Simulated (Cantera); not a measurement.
Input: 1 mol SiH₂Cl₂, 0.069 mol O₂, a varied amount of H₂, held at 7.00 mbar.

Points: T (K) = 650, 750, 850, 950, 1050, 1150, 1250, 1350, 1450, 1550; n(H2) (mol) = 0.68, 2.5, 4.4, 6.2, 8.1, 9.9, 12, 14.

Cantera's Mixture.equilibrate('TP', solver="vcs", rtol=1e-11, max_steps=5000) on the NASA tables stopped like this:

```
ERROR: FAILURE its = 5001!

*******************************************************************************
CanteraError thrown by MultiPhase::equilibrate:
VCS solver failed. Return code: -1
*******************************************************************************
```

**Question.** What got this run through?

**Answer.** One answer among several that fit: The failure is numerical, not chemical. The same input converged with solver="gibbs", rtol=1e-10, max_steps=50000, and the result passed a check of the equilibrium conditions:
```
    650       0.68  Si(cr) + SiO2(Lqz)
    650        2.5  Si(cr) + SiO2(Lqz)
    650        4.4  Si(cr) + SiO2(Lqz)
    650        6.2  Si(cr) + SiO2(Lqz)
    650        8.1  Si(cr) + SiO2(Lqz)
    650        9.9  Si(cr) + SiO2(Lqz)
    650         12  Si(cr) + SiO2(Lqz)
    650         14  Si(cr) + SiO2(Lqz)
    750       0.68  Si(cr) + SiO2(Lqz)
    750        2.5  Si(cr) + SiO2(Lqz)
    750        4.4  Si(cr) + SiO2(Lqz)
    750        6.2  Si(cr) + SiO2(Lqz)
    750        8.1  Si(cr) + SiO2(Lqz)
    750        9.9  Si(cr) + SiO2(Lqz)
    750         12  Si(cr) + SiO2(Lqz)
    750         14  Si(cr) + SiO2(Lqz)
    850       0.68  Si(cr) + SiO2(hqz)
    850        2.5  Si(cr) + SiO2(hqz)
    850        4.4  Si(cr) + SiO2(hqz)
    850        6.2  Si(cr) + SiO2(hqz)
    850        8.1  Si(cr) + SiO2(hqz)
    850        9.9  Si(cr) + SiO2(hqz)
    850         12  Si(cr) + SiO2(hqz)
    850         14  Si(cr) + SiO2(hqz)
    950       0.68  Si(cr) + SiO2(hqz)
    950        2.5  Si(cr) + SiO2(hqz)
    950        4.4  Si(cr) + SiO2(hqz)
    950        6.2  Si(cr) + SiO2(hqz)
    950        8.1  Si(cr) + SiO2(hqz)
    950        9.9  Si(cr) + SiO2(hqz)
    950         12  Si(cr) + SiO2(hqz)
    950         14  Si(cr) + SiO2(hqz)
   1050       0.68  Si(cr) + SiO2(hqz)
   1050        2.5  Si(cr) + SiO2(hqz)
   1050        4.4  Si(cr) + SiO2(hqz)
   1050        6.2  Si(cr) + SiO2(hqz)
   1050        8.1  Si(cr) + SiO2(hqz)
   1050        9.9  Si(cr) + SiO2(hqz)
   1050         12  Si(cr) + SiO2(hqz)
   1050         14  Si(cr) + SiO2(hqz)
   1150       0.68  Si(cr) + SiO2(hqz)
   1150        2.5  Si(cr) + SiO2(hqz)
   1150        4.4  Si(cr) + SiO2(hqz)
   1150        6.2  Si(cr) + SiO2(hqz)
   1150        8.1  Si(cr) + SiO2(hqz)
   1150        9.9  Si(cr) + SiO2(hqz)
   1150         12  Si(cr) + SiO2(hqz)
   1150         14  Si(cr) + SiO2(hqz)
   1250       0.68  Si(cr) + SiO2(hqz)
   1250        2.5  Si(cr) + SiO2(hqz)
   1250        4.4  Si(cr) + SiO2(hqz)
   1250        6.2  Si(cr) + SiO2(hqz)
   1250        8.1  Si(cr) + SiO2(hqz)
   1250        9.9  Si(cr) + SiO2(hqz)
   1250         12  Si(cr) + SiO2(hqz)
   1250         14  Si(cr) + SiO2(hqz)
   1350       0.68  Si(cr) + SiO2(hqz)
   1350        2.5  Si(cr) + SiO2(hqz)
   1350        4.4  Si(cr) + SiO2(hqz)
   1350        6.2  Si(cr) + SiO2(hqz)
   1350        8.1  Si(cr) + SiO2(hqz)
   1350        9.9  Si(cr) + SiO2(hqz)
   1350         12  Si(cr) + SiO2(hqz)
   1350         14  Si(cr) + SiO2(hqz)
   1450       0.68  Si(cr) + SiO2(hqz)
   1450        2.5  Si(cr) + SiO2(hqz)
   1450        4.4  Si(cr)
   1450        6.2  Si(cr)
   1450        8.1  Si(cr)
   1450        9.9  Si(cr)
   1450         12  Si(cr)
   1450         14  Si(cr)
   1550       0.68  Si(cr)
   1550        2.5  Si(cr)
   1550        4.4  Si(cr)
   1550        6.2  Si(cr)
   1550        8.1  Si(cr)
   1550        9.9  Si(cr)
   1550         12  Si(cr)
   1550         14  Si(cr)
```

The gas is ideal and each condensed phase is pure. Mutual solubility and eutectic melting of coexisting phases are not modelled. The tables' values for SiCl3 are old estimates. The tables hold silica as quartz up to 1696 K and as liquid above; real silica turns to tridymite and cristobalite and melts near 1996 K.
